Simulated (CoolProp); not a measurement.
The fluid at 298.15 K and 0.00944 MPa is compressed adiabatically to 0.0326 MPa with isentropic efficiency 0.75. The same conditions are run with several fluids, on thermodynamics alone (safety and materials aside).

Values from CoolProp's reference Helmholtz-energy equation of state of each fluid (cyclohexane: Zhou 2014; propyne: Polt 1992; R1123: Akasaka 2020; isobutane: Bücker 2006; R365MFC: Lemmon 2016). The equations of Platzer and Polt are older, rougher fits.

| fluid | work (kJ/kg) | final temperature (K) | final density (kg/m³) |
|---|---|---|---|
| cyclohexane | 50.5 | 336.0 | 0.996 |
| propyne | 111 | 366.9 | 0.429 |
| R1123 | 53.7 | 358.4 | 0.899 |
| isobutane | 74.0 | 340.4 | 0.673 |
| R365MFC | 28.4 | 326.8 | 1.80 |
